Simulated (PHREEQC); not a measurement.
PHREEQC input (ion-association model, wateq4f.dat):

```
SOLUTION 1
  temp 25
  units mmol/kgw
  pH 7 charge
  F 62.8
  N(-3) 11
  Si 1.9
  S(6) 0.4
END
```

Output (species under 1e-08 mol/kgw left out):

```
Initial solution 1.

-----------------------------Solution composition------------------------------

	Elements           Molality       Moles

	F                 6.280e-02   6.280e-02
	N(-3)             1.100e-02   1.100e-02
	S(6)              4.000e-04   4.000e-04
	Si                1.900e-03   1.900e-03

----------------------------Description of solution----------------------------

                                       pH  =   2.521      Charge balance
                                       pe  =   4.000
                        Activity of water  =   0.999
                 Ionic strength (mol/kgw)  =   1.655e-02
                       Mass of water (kg)  =   1.000e+00
                 Total alkalinity (eq/kg)  =  -5.260e-02
                       Temperature (°C)  =  25.00
                  Electrical balance (eq)  =  -2.493e-11
 Percent error, 100*(Cat-|An|)/(Cat+|An|)  =  -0.00
                               Iterations  =  13
                                  Total H  = 1.111014e+02
                                  Total O  = 5.550782e+01

----------------------------Distribution of species----------------------------

                                               Log       Log       Log    mole V
   Species          Molality    Activity  Molality  Activity     Gamma  cm³/mol

   H+              3.364e-03   3.015e-03    -2.473    -2.521    -0.048      0.00
   H2O             5.551e+01   9.989e-01     1.744    -0.000     0.000     18.07
F             6.280e-02
   HF              3.428e-02   3.441e-02    -1.465    -1.463     0.002     (0)
   F-              8.680e-03   7.610e-03    -2.061    -2.119    -0.057     (0)
   H2F2            3.074e-03   3.086e-03    -2.512    -2.511     0.002     (0)
   SiF6-2          1.900e-03   1.154e-03    -2.721    -2.938    -0.217     (0)
   HF2-            1.146e-03   1.005e-03    -2.941    -2.998    -0.057     (0)
N(-3)         1.100e-02
   NH4+            1.097e-02   9.655e-03    -1.960    -2.015    -0.056     (0)
   NH4SO4-         2.655e-05   2.343e-05    -4.576    -4.630    -0.054     (0)
S(6)          4.000e-04
   SO4-2           3.108e-04   1.884e-04    -3.508    -3.725    -0.217     (0)
   HSO4-           6.270e-05   5.523e-05    -4.203    -4.258    -0.055     (0)
   NH4SO4-         2.655e-05   2.343e-05    -4.576    -4.630    -0.054     (0)
Si            1.900e-03
   SiF6-2          1.900e-03   1.154e-03    -2.721    -2.938    -0.217     (0)

------------------------------Saturation indices-------------------------------

  Phase               SI** log IAP   log K(298 K,   1 atm)

  Chalcedony       -6.77    -10.32   -3.55  SiO2
  Cristobalite     -6.74    -10.32   -3.59  SiO2
  H2(g)           -13.04    -16.19   -3.15  H2
  H2O(g)           -1.51     -0.00    1.51  H2O
  NH3(g)          -10.51     -8.74    1.77  NH3
  O2(g)           -57.11    -60.00   -2.89  O2
  Quartz           -6.34    -10.32   -3.98  SiO2
  Silicagel        -7.31    -10.32   -3.02  SiO2
  SiO2(a)          -7.61    -10.32   -2.71  SiO2

**For a gas, SI = log10(fugacity). Fugacity = pressure * phi / 1 atm.
  For ideal gases, phi = 1.
```

Precipitation was switched off in this run. wateq4f.dat counts part of the HF as a dimer, H2F2, which phreeqc.dat doesn't know; its constant is uncertain. SiF6-2 is the database's only silicon fluoride. Rows of some solids may be left out of the saturation table. The pe isn't typed and stays at its default of 4, so the indices of metals, sulfur and redox gases mean little.
